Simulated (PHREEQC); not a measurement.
PHREEQC input (ion-association model, phreeqc.dat):

```
SOLUTION 1
  temp 25
  units mol/kgw
  pH 7 charge
  N(5) 0.17
  S(6) 0.0132
  Zn 0.0132
  Cl 0.00062
  K 0.00062
END
```

Output:

```
Initial solution 1.

-----------------------------Solution composition------------------------------

	Elements           Molality       Moles

	Cl                6.200e-04   6.200e-04
	K                 6.200e-04   6.200e-04
	N(5)              1.700e-01   1.700e-01
	S(6)              1.320e-02   1.320e-02
	Zn                1.320e-02   1.320e-02

----------------------------Description of solution----------------------------

                                       pH  =   0.895      Charge balance
                                       pe  =   4.000
    Specific Conductance (µS/cm,  25°C)  = 55079
                        Density (g/cm³)  =   1.00462
                               Volume (L)  =   1.00823
                        Activity of water  =   0.994
                 Ionic strength (mol/kgw)  =   2.003e-01
                       Mass of water (kg)  =   1.000e+00
                 Total alkalinity (eq/kg)  =  -1.700e-01
                       Temperature (°C)  =  25.00
                  Electrical balance (eq)  =   2.304e-15
 Percent error, 100*(Cat-|An|)/(Cat+|An|)  =   0.00
                               Iterations  =   8
                                  Total H  = 1.111824e+02
                                  Total O  = 5.606902e+01

----------------------------Distribution of species----------------------------

                                               Log       Log       Log    mole V
   Species          Molality    Activity  Molality  Activity     Gamma  cm³/mol

   H+              1.595e-01   1.272e-01    -0.797    -0.895    -0.098      0.00
   OH-             1.119e-13   7.908e-14   -12.951   -13.102    -0.151     -3.50
   H2O             5.551e+01   9.939e-01     1.744    -0.003     0.000     18.07
Cl            6.200e-04
   Cl-             6.138e-04   4.391e-04    -3.212    -3.357    -0.145     18.46
   ZnCl+           6.198e-06   4.452e-06    -5.208    -5.351    -0.144    -14.37
   ZnCl2           1.955e-09   2.047e-09    -8.709    -8.689     0.020    102.03
   ZnCl3-          1.404e-12   1.009e-12   -11.853   -11.996    -0.144     15.82
   ZnOHCl          4.086e-13   4.279e-13   -12.389   -12.369     0.020     (0)
   ZnCl4-2         7.457e-16   2.220e-16   -15.127   -15.654    -0.526    147.38
H(0)          2.188e-13
   H2              1.094e-13   1.146e-13   -12.961   -12.941     0.020     28.61
K             6.200e-04
   K+              6.174e-04   4.394e-04    -3.209    -3.357    -0.148      9.34
   KSO4-           2.617e-06   1.953e-06    -5.582    -5.709    -0.127     34.50
N(5)          1.700e-01
   NO3-            1.700e-01   1.180e-01    -0.770    -0.928    -0.158     29.90
O(0)          0.000e+00
   O2              0.000e+00   0.000e+00   -66.524   -66.504     0.020     30.40
S(6)          1.320e-02
   HSO4-           1.048e-02   7.823e-03    -1.980    -2.107    -0.127     40.65
   SO4-2           2.164e-03   6.325e-04    -2.665    -3.199    -0.534     16.08
   ZnSO4           5.333e-04   5.585e-04    -3.273    -3.253     0.020     21.71
   Zn(SO4)2-2      9.251e-06   2.871e-06    -5.034    -5.542    -0.508    -10.08
   KSO4-           2.617e-06   1.953e-06    -5.582    -5.709    -0.127     34.50
Zn            1.320e-02
   Zn+2            1.265e-02   3.766e-03    -1.898    -2.424    -0.526    -24.49
   ZnSO4           5.333e-04   5.585e-04    -3.273    -3.253     0.020     21.71
   Zn(SO4)2-2      9.251e-06   2.871e-06    -5.034    -5.542    -0.508    -10.08
   ZnCl+           6.198e-06   4.452e-06    -5.208    -5.351    -0.144    -14.37
   ZnCl2           1.955e-09   2.047e-09    -8.709    -8.689     0.020    102.03
   ZnOH+           4.323e-11   3.226e-11   -10.364   -10.491    -0.127     (0)
   ZnCl3-          1.404e-12   1.009e-12   -11.853   -11.996    -0.144     15.82
   ZnOHCl          4.086e-13   4.279e-13   -12.389   -12.369     0.020     (0)
   ZnCl4-2         7.457e-16   2.220e-16   -15.127   -15.654    -0.526    147.38
   Zn(OH)2         2.764e-18   2.894e-18   -17.558   -17.538     0.020     (0)
   Zn(OH)3-        9.580e-29   7.150e-29   -28.019   -28.146    -0.127     (0)
   Zn(OH)4-2       2.853e-40   0.000e+00   -39.545   -40.053    -0.508     (0)

------------------------------Saturation indices-------------------------------

  Phase               SI** log IAP   log K(298 K,   1 atm)

  H2(g)            -9.84    -12.94   -3.10  H2
  H2O(g)           -1.51     -0.00    1.50  H2O
  O2(g)           -63.61    -66.50   -2.89  O2
  Sylvite          -7.61     -6.71    0.90  KCl
  Zn(OH)2(e)      -12.14     -0.64   11.50  Zn(OH)2

**For a gas, SI = log10(fugacity). Fugacity = pressure * phi / 1 atm.
  For ideal gases, phi = 1.
```

No solid was allowed to form. Rows of some solids may be left out of the saturation table. The pe isn't typed and stays at its default of 4, so the indices of metals, sulfur and redox gases mean little.
